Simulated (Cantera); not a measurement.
A perfectly stirred reactor is fed with C2H4 : O2 : N2 = 1 : 4.76 : 17.9 (molar parts), equivalence ratio 0.63, at 12.0 bar; it is adiabatic with a 300 K inlet, and is followed from long to short residence time, starting on the burning branch (τ in s: 0.26, 0.14, 0.07, 0.036, 0.019, 0.0096, 0.005, 0.0026, 0.0013, 0.00069, 0.00035, 0.00018, 9.4e-05).

Model: GRI-Mech 3.0 (53 species, 325 reactions), integrated in Cantera. GRI-Mech 3.0 was tuned for natural gas; its chemistry of ethylene as a main component is partial and can be far from experiment. The pressure lies above the range GRI-Mech 3.0 was tuned for (to about 10 atm).

What does this change do: 0.16 parts CO2 added?


```tsv
quantity	before	after
blow-out, bracketed by the residence times tried	burning at 94.0 µs, the shortest tried	burning at 94.0 µs, the shortest tried
x(C2H4) at τ = 0.260 s	6.62e-7	7.22e-7
x(O2) at τ = 0.260 s	0.0742	0.0738
x(OH) at τ = 0.260 s	0.000427	0.000396
x(NO) at τ = 0.260 s	0.000136	0.000108
x(H2) at τ = 0.260 s	1.11e-5	1.00e-5
x(C2H4) at τ = 5.00 ms	1.66e-5	1.74e-5
x(O2) at τ = 5.00 ms	0.0746	0.0741
x(OH) at τ = 5.00 ms	0.000798	0.000763
x(NO) at τ = 5.00 ms	1.87e-5	1.66e-5
x(H2) at τ = 5.00 ms	5.53e-5	5.40e-5
```

What does this change do: inlet temperature 300 to 375 K?


| quantity | before | after |
|---|---|---|
| blow-out, bracketed by the residence times tried | burning at 94.0 µs, the shortest tried | burning at 94.0 µs, the shortest tried |
| x(C2H4) at τ = 0.260 s | 6.62e-7 | 4.65e-7 |
| x(O2) at τ = 0.260 s | 0.0742 | 0.0741 |
| x(OH) at τ = 0.260 s | 0.000427 | 0.000566 |
| x(NO) at τ = 0.260 s | 0.000136 | 0.000318 |
| x(H2) at τ = 0.260 s | 1.11e-5 | 1.66e-5 |
| x(C2H4) at τ = 5.00 ms | 1.66e-5 | 1.34e-5 |
| x(O2) at τ = 5.00 ms | 0.0746 | 0.0745 |
| x(OH) at τ = 5.00 ms | 0.000798 | 0.000935 |
| x(NO) at τ = 5.00 ms | 1.87e-5 | 3.01e-5 |
| x(H2) at τ = 5.00 ms | 5.53e-5 | 6.09e-5 |
